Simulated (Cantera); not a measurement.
Standard-state values (1 bar) from the NASA 1993 polynomials, evaluated with Cantera. Values are per mole of reaction as written; species without (g) are pure solids or liquids, kept so even where they would boil at 1 bar.

Question: Between 300 and 1800 K, where is each reaction favourable under standard conditions?
- Cr2O3 + 6 H(g) → 2 Cr + 3 H2O(g)
- 4 CrN + 3 H2O(g) → 2 NH3(g) + 2 Cr2N + 3 O(g)

Answer: 
- Cr2O3 + 6 H(g) → 2 Cr + 3 H2O(g): ΔG° is -852 kJ at 300 K and -486 kJ at 1800 K; it stays negative (K > 1). ΔH° is -985 kJ and ΔS° -277 J/K at 1800 K.
- 4 CrN + 3 H2O(g) → 2 NH3(g) + 2 Cr2N + 3 O(g): ΔG° is 1514 kJ at 300 K and 1089 kJ at 1800 K; it stays positive (K < 1). ΔH° is 1627 kJ and ΔS° 299 J/K at 1800 K.
